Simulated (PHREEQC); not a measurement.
PHREEQC input (Pitzer model, pitzer.dat):

```
SOLUTION 1
  temp 15
  units mol/kgw
  pH 7 charge
  S(6) 0.5
  Na 1.235
  B 0.26
  Cl 0.235
END
```

Output (species under 1e-10 mol/kgw left out):

```
Initial solution 1.

-----------------------------Solution composition------------------------------

	Elements           Molality       Moles

	B                 2.600e-01   2.600e-01
	Cl                2.350e-01   2.350e-01
	Na                1.235e+00   1.235e+00
	S(6)              5.000e-01   5.000e-01

----------------------------Description of solution----------------------------

                                       pH  =   4.727      Charge balance
                                       pe  =   4.000
    Specific Conductance (µS/cm,  15°C)  = 54305
                        Density (g/cm³)  =   1.07444
                               Volume (L)  =   1.02457
                        Activity of water  =   0.971
                 Ionic strength (mol/kgw)  =   1.735e+00
                       Mass of water (kg)  =   1.000e+00
                 Total alkalinity (eq/kg)  =   4.483e-12
                       Temperature (°C)  =  15.00
                  Electrical balance (eq)  =  -1.747e-09
 Percent error, 100*(Cat-|An|)/(Cat+|An|)  =  -0.00
                               Iterations  =  13
                         Gamma iterations  =   4
                      Osmotic coefficient  =   0.74129
                         Density of water  =   0.99910
                                  Total H  = 1.117921e+02
                                  Total O  = 5.828606e+01

----------------------------Distribution of species----------------------------

                                                    MacInnes  MacInnes
                                MacInnes       Log       Log       Log    mole V
   Species          Molality    Activity  Molality  Activity     Gamma  cm³/mol

   H+              3.454e-05   1.875e-05    -4.462    -4.727    -0.265      0.00
   OH-             4.516e-10   2.348e-10    -9.345    -9.629    -0.284     -1.63
   H2O             5.551e+01   9.707e-01     1.744    -0.013     0.000     18.03
B             2.600e-01
   B(OH)3          2.597e-01   2.234e-01    -0.585    -0.651    -0.065     38.36
   B3O3(OH)4-      8.559e-05   1.872e-05    -4.068    -4.728    -0.660     (0)
   B(OH)4-         1.877e-05   6.670e-06    -4.727    -5.176    -0.449     (0)
   B4O5(OH)4-2     2.436e-08   5.692e-10    -7.613    -9.245    -1.631     (0)
Cl            2.350e-01
   Cl-             2.350e-01   1.340e-01    -0.629    -0.873    -0.244     18.79
Na            1.235e+00
   Na+             1.235e+00   6.448e-01     0.092    -0.191    -0.282     -0.41
S(6)          5.000e-01
   SO4-2           4.999e-01   2.717e-02    -0.301    -1.566    -1.265     19.57
   HSO4-           6.987e-05   3.694e-05    -4.156    -4.432    -0.277     40.47

------------------------------Saturation indices-------------------------------

  Phase               SI** log IAP   log K(288 K,   1 atm)

  Borax            -6.06      6.40   12.46  Na2(B4O5(OH)4):8H2O
  Boric_acid,s     -0.62     -0.65   -0.03  B(OH)3
  H2O(g)           -1.78     -0.01    1.77  H2O
  Halite           -2.62     -1.06    1.56  NaCl
  Mirabilite       -0.37     -2.08   -1.71  Na2SO4:10H2O
  NaB5O8:5H2O      -4.59      1.31    5.89  NaB5O8:5H2O
  NaBO2:4H2O       -5.72      3.85    9.57  NaBO2:4H2O
  Thenardite       -1.69     -1.95   -0.25  Na2SO4

**For a gas, SI = log10(fugacity). Fugacity = pressure * phi / 1 atm.
  For ideal gases, phi = 1.
```

No solid was allowed to form. Complexes and solids missing from the database can't appear. In brines, pH and single-ion activities rest on the MacInnes convention. Rows of some solids may be left out of the saturation table. The pe isn't typed and stays at its default of 4, so the indices of metals, sulfur and redox gases mean little. Solids whose constants lack an enthalpy keep their 25 °C log K in the table.
